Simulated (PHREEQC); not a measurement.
PHREEQC input (ion-association model, wateq4f.dat):

```
SOLUTION 1
  temp 15
  units mol/kgw
  pH 7 charge
  F 0.778
  N(-3) 0.37
  As(5) 0.016
  Na 0.032
END
```

Output:

```
Initial solution 1.

-----------------------------Solution composition------------------------------

	Elements           Molality       Moles

	As(5)             1.600e-02   1.600e-02
	F                 7.780e-01   7.780e-01
	N(-3)             3.700e-01   3.700e-01
	Na                3.200e-02   3.200e-02

----------------------------Description of solution----------------------------

                                       pH  =   3.179      Charge balance
                                       pe  =   4.000
                        Activity of water  =   0.983
                 Ionic strength (mol/kgw)  =   4.009e-01
                       Mass of water (kg)  =   1.000e+00
                 Total alkalinity (eq/kg)  =  -3.920e-01
                       Temperature (°C)  =  15.00
                  Electrical balance (eq)  =  -5.193e-13
 Percent error, 100*(Cat-|An|)/(Cat+|An|)  =  -0.00
                               Iterations  =   7
                                  Total H  = 1.129164e+02
                                  Total O  = 5.557022e+01

----------------------------Distribution of species----------------------------

                                               Log       Log       Log    mole V
   Species          Molality    Activity  Molality  Activity     Gamma  cm³/mol

   H+              8.546e-04   6.619e-04    -3.068    -3.179    -0.111      0.00
   OH-             1.023e-11   6.694e-12   -10.990   -11.174    -0.184     (0)
   H2O             5.551e+01   9.830e-01     1.744    -0.007     0.000     18.03
As(5)         1.600e-02
   H2AsO4-         1.481e-02   1.087e-02    -1.829    -1.964    -0.134     (0)
   H3AsO4          1.186e-03   1.301e-03    -2.926    -2.886     0.040     (0)
   HAsO4-2         3.738e-06   1.087e-06    -5.427    -5.964    -0.537     (0)
   AsO4-3          4.593e-14   2.848e-15   -13.338   -14.545    -1.207     (0)
F             7.780e-01
   F-              2.585e-01   1.692e-01    -0.587    -0.772    -0.184     (0)
   HF              1.284e-01   1.408e-01    -0.892    -0.851     0.040     (0)
   HF2-            1.276e-01   8.349e-02    -0.894    -1.078    -0.184     (0)
   H2F2            6.700e-02   7.348e-02    -1.174    -1.134     0.040     (0)
   NaF             1.918e-03   2.103e-03    -2.717    -2.677     0.040     (0)
H(0)          6.270e-18
   H2              3.135e-18   3.438e-18   -17.504   -17.464     0.040     (0)
N(-3)         3.700e-01
   NH4+            3.700e-01   2.717e-01    -0.432    -0.566    -0.134     (0)
   NH3             1.125e-07   1.125e-07    -6.949    -6.949     0.000     (0)
Na            3.200e-02
   Na+             3.008e-02   2.161e-02    -1.522    -1.665    -0.144     (0)
   NaF             1.918e-03   2.103e-03    -2.717    -2.677     0.040     (0)
O(0)          0.000e+00
   O2              0.000e+00   0.000e+00   -60.847   -60.807     0.040     (0)

------------------------------Saturation indices-------------------------------

  Phase               SI** log IAP   log K(288 K,   1 atm)

  As2O5(cr)       -14.17     -5.75    8.42  As2O5
  H2(g)           -14.36    -17.46   -3.11  H2
  H2O(g)           -1.79     -0.01    1.78  H2O
  NH3(g)           -8.93     -6.95    1.98  NH3
  O2(g)           -57.99    -60.81   -2.81  O2

**For a gas, SI = log10(fugacity). Fugacity = pressure * phi / 1 atm.
  For ideal gases, phi = 1.
```

Precipitation was switched off in this run. wateq4f.dat counts part of the HF as a dimer, H2F2, which phreeqc.dat doesn't know; its constant is uncertain. Rows of some solids may be left out of the saturation table. The pe isn't typed and stays at its default of 4, so the indices of metals, sulfur and redox gases mean little. Solids whose constants lack an enthalpy keep their 25 °C log K in the table.
